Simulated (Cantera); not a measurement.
Cantera with NASA thermochemical tables; ideal gases at 1 bar, condensed phases pure. Values are per mole of reaction as written; species without (g) are pure solids or liquids, kept so even where they would boil at 1 bar.

2 CrO₃(g) + 2 NH₃(g) = 6 H(g) + 2 CrN + 3 O₂(g), with ΔH° = 1751.3 kJ and ΔS° = 461.1 J/K at 300 K.

Task: How far is the shortcut ΔG° ≈ ΔH°(300 K) − T·ΔS°(300 K) from the full temperature-dependent value at 1373, 1423, 1473, 1523, 1573, 1623 K?

Result: 
| T (K) | shortcut (kJ) | full (kJ) | difference (kJ) | difference in log10 K |
|---|---|---|---|---|
| 1373 | 1118.3 | 1021.5 | 96.8 | -3.68 |
| 1423 | 1095.2 | 991.8 | 103.4 | -3.79 |
| 1473 | 1072.1 | 962.1 | 110.1 | -3.90 |
| 1523 | 1049.1 | 932.2 | 116.9 | -4.01 |
| 1573 | 1026.0 | 902.3 | 123.7 | -4.11 |
| 1623 | 1003.0 | 872.3 | 130.7 | -4.21 |
The shortcut ignores the heat-capacity change of the reaction.
